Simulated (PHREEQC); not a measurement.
Part of a PHREEQC output (ion-association model, phreeqc.dat) (species under 1e-09 mol/kgw left out):

```
Initial solution 1.

-----------------------------Solution composition------------------------------

	Elements           Molality       Moles

	K                 1.500e-01   1.500e-01
	Na                2.000e-02   2.000e-02
	Si                1.000e-02   1.000e-02

----------------------------Description of solution----------------------------

                                       pH  =  13.040      Charge balance
                                       pe  =   4.000
    Specific Conductance (µS/cm,  25°C)  = 33864
                        Density (g/cm³)  =   1.00596
                               Volume (L)  =   1.00390
                        Activity of water  =   0.994
                 Ionic strength (mol/kgw)  =   1.763e-01
                       Mass of water (kg)  =   1.000e+00
                 Total alkalinity (eq/kg)  =   1.700e-01
                       Temperature (°C)  =  25.00
                  Electrical balance (eq)  =  -5.076e-13
 Percent error, 100*(Cat-|An|)/(Cat+|An|)  =  -0.00
                               Iterations  =  10
                                  Total H  = 1.111899e+02
                                  Total O  = 5.569995e+01

----------------------------Distribution of species----------------------------

                                               Log       Log       Log    mole V
   Species          Molality    Activity  Molality  Activity     Gamma  cm³/mol

   OH-             1.537e-01   1.102e-01    -0.813    -0.958    -0.144     -3.55
   H2O             5.551e+01   9.943e-01     1.744    -0.002     0.000     18.07
K             1.500e-01
   K+              1.500e-01   1.082e-01    -0.824    -0.966    -0.142      9.32
Na            2.000e-02
   Na+             2.000e-02   1.508e-02    -1.699    -1.822    -0.123     -0.96
Si            1.000e-02
   H2SiO4-2        6.267e-03   2.024e-03    -2.203    -2.694    -0.491     (0)
   H3SiO4-         3.732e-03   2.716e-03    -2.428    -2.566    -0.138     28.34
   H4SiO4          1.615e-06   1.681e-06    -5.792    -5.774     0.018     52.08

------------------------------Saturation indices-------------------------------

  Phase               SI** log IAP   log K(298 K,   1 atm)

  Chalcedony       -2.22     -5.77   -3.55  SiO2
  H2(g)           -34.13    -37.23   -3.10  H2
  H2O(g)           -1.51     -0.00    1.50  H2O
  O2(g)           -15.03    -17.93   -2.89  O2
  Quartz           -1.79     -5.77   -3.98  SiO2
  SiO2(a)          -3.06     -5.77   -2.71  SiO2

**For a gas, SI = log10(fugacity). Fugacity = pressure * phi / 1 atm.
  For ideal gases, phi = 1.
```

**Question.** What share of the Si does its main species hold, and what mean charge does dissolved Si carry?

**Answer.** H2SiO4-2 holds 63 % of the Si; over all its species the charge per Si is -1.63.

Precipitation was switched off in this run. Rows of some solids may be left out of the saturation table. The pe isn't typed and stays at its default of 4, so the indices of metals, sulfur and redox gases mean little. The printed conductance leaves out ions that have no diffusion coefficient in the database.
